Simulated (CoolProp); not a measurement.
The fluid at 276.13 K and 1.16 MPa flows at 0.077 m/s in a round tube of 4.6 mm bore and 1.5 µm roughness, fully developed (64/Re and Nu = 3.66 if laminar; Colebrook and Gnielinski if turbulent). The same conditions are run with several fluids, on thermodynamics alone (safety and materials aside).

Values from CoolProp's reference Helmholtz-energy equation of state of each fluid (CHF3 (R23): Penoncello 2003; CF4 (R14): Platzer 1990; nitrogen: Span 2000; dry air: Lemmon 2000). The equations of Platzer and Polt are older, rougher fits. Blends and air are pseudo-pure fits.

```csv
fluid,Reynolds number,Darcy friction factor,pressure drop (Pa/m),heat-transfer coefficient (W/(m² K)),mass flow (kg/h)
CHF3 (R23),1020,0.0626,1.63,11.2,0.187
CF4 (R14),995,0.0643,1.95,11.7,0.217
nitrogen,297,0.215,1.97,19.6,0.0655
dry air,297,0.215,2.04,19.9,0.0678
```

Transport values come from each fluid's own correlations; those of CF4 (R14) are estimates that may be off by 10 % or more.
